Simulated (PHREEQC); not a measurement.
## Hard or scaling water: speciation

Consider water at 94 °C with 8.9e-05 mol/kgw CaSO4, 0.053 mol/kgw Na2HPO4, 7.2e-05 mol/kgw H4SiO4 and 0.001 mol/kgw NaCl. Closed to the air; pH follows from the charge balance.

All values are PHREEQC results (ion-association model, phreeqc.dat), not measurements.

### Question
Give the saturation index SI = log(IAP/K) of Gypsum (CaSO4:2H2O), Quartz (SiO2), Halite (NaCl), Chalcedony (SiO2), Hydroxyapatite (Ca5(PO4)3OH), before anything precipitates. Which could form?

### Answer
Gypsum -5.95; Quartz -1.13; Halite -5.89; Chalcedony -1.38; Hydroxyapatite +6.89. Supersaturated: Hydroxyapatite. (pH 8.61.)

Constants without temperature data keep their 25 °C values here.

A positive SI says that a solid can form, not how fast.
